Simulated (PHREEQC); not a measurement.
0.21 mol of Quartz (SiO2) reacts with 1 kg of water at 80 °C by the database's rate law, with 18 m² per mol, salt factor 1. Oxygen alone is held at its pressure in air (log pO2 = -0.68). The system is closed to CO2. No other solid was allowed to form.

Model: ion-association model, phreeqc.dat, run in PHREEQC.

Task: Predict SI of Quartz at time (s) = 875000, 1500000, 1620000, 1880000.

Result: 
```json
[
 {"time (s)": "875000", "SI of Quartz": "-1.43"},
 {"time (s)": "1500000", "SI of Quartz": "-1.20"},
 {"time (s)": "1620000", "SI of Quartz": "-1.17"},
 {"time (s)": "1880000", "SI of Quartz": "-1.11"}
]
```

Complexes and solids missing from the database can't appear. At this temperature some constants are extrapolated from 25 °C, and those without enthalpy data are left unchanged.
